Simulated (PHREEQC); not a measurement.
Part of a PHREEQC output (ion-association model, wateq4f.dat) (species under 1e-09 mol/kgw left out):

```
Initial solution 1.

-----------------------------Solution composition------------------------------

	Elements           Molality       Moles

	B                 2.800e-04   2.800e-04
	Cu(2)             1.400e-04   1.400e-04
	F                 1.120e-03   1.120e-03

----------------------------Description of solution----------------------------

                                       pH  =   3.476      Charge balance
                                       pe  =   4.000
                        Activity of water  =   1.000
                 Ionic strength (mol/kgw)  =   7.613e-04
                       Mass of water (kg)  =   1.000e+00
                 Total alkalinity (eq/kg)  =  -8.400e-04
                       Temperature (°C)  =  51.00
                  Electrical balance (eq)  =   3.275e-16
 Percent error, 100*(Cat-|An|)/(Cat+|An|)  =   0.00
                               Iterations  =   8
                                  Total H  = 1.110141e+02
                                  Total O  = 5.550705e+01

----------------------------Distribution of species----------------------------

                                               Log       Log       Log    mole V
   Species          Molality    Activity  Molality  Activity     Gamma  cm³/mol

   H+              3.447e-04   3.340e-04    -3.463    -3.476    -0.014      0.00
   H2O             5.551e+01   1.000e+00     1.744    -0.000     0.000     18.24
B             2.800e-04
   H3BO3           2.776e-04   2.777e-04    -3.557    -3.556     0.000     (0)
   BF2(OH)2-       1.828e-06   1.769e-06    -5.738    -5.752    -0.014     (0)
   BF3OH-          2.591e-07   2.506e-07    -6.587    -6.601    -0.014     (0)
   BF4-            2.047e-07   1.980e-07    -6.689    -6.703    -0.014     (0)
   BF(OH)3-        8.797e-08   8.509e-08    -7.056    -7.070    -0.014     (0)
Cu(2)         1.400e-04
   Cu+2            1.383e-04   1.216e-04    -3.859    -3.915    -0.056     (0)
   CuF+            1.705e-06   1.650e-06    -5.768    -5.782    -0.014     (0)
   CuOH+           3.760e-09   3.639e-09    -8.425    -8.439    -0.014     (0)
F             1.120e-03
   F-              6.193e-04   5.992e-04    -3.208    -3.222    -0.014     (0)
   HF              4.905e-04   4.906e-04    -3.309    -3.309     0.000     (0)
   BF2(OH)2-       1.828e-06   1.769e-06    -5.738    -5.752    -0.014     (0)
   CuF+            1.705e-06   1.650e-06    -5.768    -5.782    -0.014     (0)
   HF2-            1.321e-06   1.278e-06    -5.879    -5.894    -0.014     (0)
   BF3OH-          2.591e-07   2.506e-07    -6.587    -6.601    -0.014     (0)
   H2F2            2.348e-07   2.348e-07    -6.629    -6.629     0.000     (0)
   BF4-            2.047e-07   1.980e-07    -6.689    -6.703    -0.014     (0)
   BF(OH)3-        8.797e-08   8.509e-08    -7.056    -7.070    -0.014     (0)

------------------------------Saturation indices-------------------------------

  Phase               SI** log IAP   log K(324 K,   1 atm)

  Cu(OH)2          -4.71      3.04    7.74  Cu(OH)2
  CuF2             -8.96    -10.36   -1.40  CuF2
  CuF2:2H2O        -5.60    -10.36   -4.76  CuF2:2H2O
  H2(g)           -14.95    -18.21   -3.25  H2
  H2O(g)           -0.89     -0.00    0.89  H2O
  O2(g)           -45.22    -48.25   -3.03  O2
  Tenorite         -3.69      3.04    6.72  CuO

**For a gas, SI = log10(fugacity). Fugacity = pressure * phi / 1 atm.
  For ideal gases, phi = 1.
```

Task: What share of the Cu does its main species hold, and what mean charge does dissolved Cu carry?

Result: Cu+2 holds 99 % of the Cu; over all its species the charge per Cu is 1.99.

No solid was allowed to form. At this temperature some constants are extrapolated from 25 °C, and those without enthalpy data are left unchanged. Real BF4- forms and hydrolyses slowly; the run takes it at equilibrium. Rows of some solids may be left out of the saturation table. The pe isn't typed and stays at its default of 4, so the indices of metals, sulfur and redox gases mean little. Solids whose constants lack an enthalpy keep their 25 °C log K in the table.
